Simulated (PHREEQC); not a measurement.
Dissolve 0.0063 mol H3AsO3, 0.0084 mol HCl and 0.00081 mol ZnSO4 per kg of water at 25 °C. Closed to the air; pH follows from the charge balance.

Equilibrium calculation in PHREEQC: ion-association model, wateq4f.dat.

No solid was allowed to form.

### Question
Order these Zn species by the share of Zn that they hold, largest first: Zn+2, ZnSO4, ZnCl+.

### Answer
Zn+2 (94 %), ZnSO4 (4.8 %), ZnCl+ (1.4 %)

### Question
Order these S species by the share of S that they hold, largest first: ZnSO4, HSO4-, SO4-2.

### Answer
SO4-2 (62 %), HSO4- (33 %), ZnSO4 (4.8 %)

The pH is 2.13 and the ionic strength 0.0109 mol/kgw.
